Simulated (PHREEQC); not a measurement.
PHREEQC input (ion-association model, wateq4f.dat):

```
SOLUTION 1
  temp 25
  units mol/kgw
  pH 7 charge
  F 0.6855
  N(-3) 0.227
  Si 0.11
END
```

Output:

```
Initial solution 1.

-----------------------------Solution composition------------------------------

	Elements           Molality       Moles

	F                 6.855e-01   6.855e-01
	N(-3)             2.270e-01   2.270e-01
	Si                1.100e-01   1.100e-01

----------------------------Description of solution----------------------------

                                       pH  =   2.747      Charge balance
                                       pe  =   4.000
                        Activity of water  =   0.994
                 Ionic strength (mol/kgw)  =   3.393e-01
                       Mass of water (kg)  =   1.000e+00
                 Total alkalinity (eq/kg)  =  -4.585e-01
                       Temperature (°C)  =  25.00
                  Electrical balance (eq)  =  -3.145e-11
 Percent error, 100*(Cat-|An|)/(Cat+|An|)  =  -0.00
                               Iterations  =  16
                                  Total H  = 1.119389e+02
                                  Total O  = 5.550622e+01

----------------------------Distribution of species----------------------------

                                               Log       Log       Log    mole V
   Species          Molality    Activity  Molality  Activity     Gamma  cm³/mol

   H+              2.304e-03   1.792e-03    -2.637    -2.747    -0.109      0.00
   OH-             8.361e-12   5.551e-12   -11.078   -11.256    -0.178     (0)
   H2O             5.551e+01   9.938e-01     1.744    -0.003     0.000     18.07
F             6.855e-01
   SiF6-2          1.100e-01   2.717e-02    -0.959    -1.566    -0.607     (0)
   HF              1.449e-02   1.566e-02    -1.839    -1.805     0.034     (0)
   F-              8.777e-03   5.827e-03    -2.057    -2.235    -0.178     (0)
   H2F2            5.913e-04   6.393e-04    -3.228    -3.194     0.034     (0)
   HF2-            5.275e-04   3.502e-04    -3.278    -3.456    -0.178     (0)
H(0)          4.207e-17
   H2              2.104e-17   2.274e-17   -16.677   -16.643     0.034     (0)
N(-3)         2.270e-01
   NH4+            2.270e-01   1.660e-01    -0.644    -0.780    -0.136     (0)
   NH3             5.279e-08   5.279e-08    -7.277    -7.277     0.000     (0)
O(0)          0.000e+00
   O2              0.000e+00   0.000e+00   -59.133   -59.099     0.034     (0)
Si            1.100e-01
   SiF6-2          1.100e-01   2.717e-02    -0.959    -1.566    -0.607     (0)
   H4SiO4          4.010e-08   4.335e-08    -7.397    -7.363     0.034     (0)
   H3SiO4-         5.254e-15   3.566e-15   -14.279   -14.448    -0.168     (0)
   H2SiO4-2        5.199e-25   1.354e-25   -24.284   -24.869    -0.584     (0)

------------------------------Saturation indices-------------------------------

  Phase               SI** log IAP   log K(298 K,   1 atm)

  Chalcedony       -3.81     -7.36   -3.55  SiO2
  Cristobalite     -3.77     -7.36   -3.59  SiO2
  H2(g)           -13.49    -16.64   -3.15  H2
  H2O(g)           -1.51     -0.00    1.51  H2O
  NH3(g)           -9.05     -7.28    1.77  NH3
  O2(g)           -56.21    -59.10   -2.89  O2
  Quartz           -3.38     -7.36   -3.98  SiO2
  Silicagel        -4.34     -7.36   -3.02  SiO2
  SiO2(a)          -4.65     -7.36   -2.71  SiO2

**For a gas, SI = log10(fugacity). Fugacity = pressure * phi / 1 atm.
  For ideal gases, phi = 1.
```

This is a speciation only: nothing precipitates in the calculation. SiF6-2 is the database's only silicon fluoride. Rows of some solids may be left out of the saturation table. The pe isn't typed and stays at its default of 4, so the indices of metals, sulfur and redox gases mean little.
